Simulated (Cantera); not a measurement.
Input (Python, Cantera) and output of one run.

```python
import numpy as np
import cantera as ct

gas_names = """
    N H NH3
""".split()
cond_names = """
    VN(s) V(cr) V(L)
""".split()


def load(file, names, dense=False):
    # The tables refer to 1 bar. Condensed volumes are neglected.
    table = {s.name: s for s in ct.Species.list_from_file(file)}
    out = []
    for n in names:
        d = dict(table[n].input_data)
        d["thermo"] = dict(d["thermo"], **{"reference-pressure": 1e5})
        if dense:
            d["equation-of-state"] = {"model": "constant-volume", "density": "1e6 g/cm^3"}
        out.append(ct.Species.from_dict(d))
    return out


species = {s.name: s for s in load("nasa_gas.yaml", gas_names) + load("nasa_condensed.yaml", cond_names)}
# Each term lists the table entries of one substance; the one whose range holds T is used.
reactions = {
    'VN = V + N(g)':
        [(-1, ['VN(s)']), (1, ['V(cr)', 'V(L)']), (1, ['N'])],
    '3 H(g) + VN = NH3(g) + V':
        [(-3, ['H']), (-1, ['VN(s)']), (1, ['NH3']), (1, ['V(cr)', 'V(L)'])],
}


def pick(names, T):
    return next(species[n] for n in names if species[n].thermo.min_temp <= T <= species[n].thermo.max_temp)


results = []
for label, terms in reactions.items():
    print(label)
    print("     T/K   dH/kJ  dS/(J/K)   dG/kJ   log10 K")
    for T in [300, 650, 750, 850, 950, 1050, 1150, 1250, 1350, 1450]:
        used = [(nu, pick(names, T)) for nu, names in terms]
        dH = sum(nu * s.thermo.h(T) for nu, s in used) / 1e6
        dS = sum(nu * s.thermo.s(T) for nu, s in used) / 1e3
        dG = dH - T * dS / 1e3
        logK = -dG * 1e6 / (ct.gas_constant * T * np.log(10))
        results.append((label, T, dH, dS, dG, logK, [s.name for _, s in used]))
        print(f"{T:8g} {dH:8.1f} {dS:8.1f} {dG:8.1f} {logK:8.2f}")
```

It prints:

```
VN = V + N(g)
     T/K   dH/kJ  dS/(J/K)   dG/kJ   log10 K
     300    689.8    145.0    646.3  -112.54
     650    690.7    147.4    594.9   -47.81
     750    690.6    147.2    580.2   -40.41
     850    690.4    147.0    565.5   -34.75
     950    690.2    146.7    550.8   -30.29
    1050    689.9    146.5    536.2   -26.67
    1150    689.6    146.2    521.5   -23.69
    1250    689.3    145.9    506.9   -21.18
    1350    689.0    145.6    492.3   -19.05
    1450    688.6    145.4    477.8   -17.21
3 H(g) + VN = NH3(g) + V
     T/K   dH/kJ  dS/(J/K)   dG/kJ   log10 K
     300   -482.9   -160.0   -434.9    75.71
     650   -496.7   -190.7   -372.7    29.95
     750   -500.3   -195.8   -353.4    24.61
     850   -503.6   -200.0   -333.6    20.50
     950   -506.8   -203.5   -313.4    17.23
    1050   -509.8   -206.5   -292.9    14.57
    1150   -512.6   -209.1   -272.1    12.36
    1250   -515.2   -211.2   -251.1    10.49
    1350   -517.6   -213.1   -229.9     8.90
    1450   -519.8   -214.7   -208.5     7.51
```

Source: NASA polynomial tables (part measured, part estimated), evaluated in Cantera. VN: taken at fixed stoichiometry. Condensed species are held in their standard states even where they would react or evaporate.
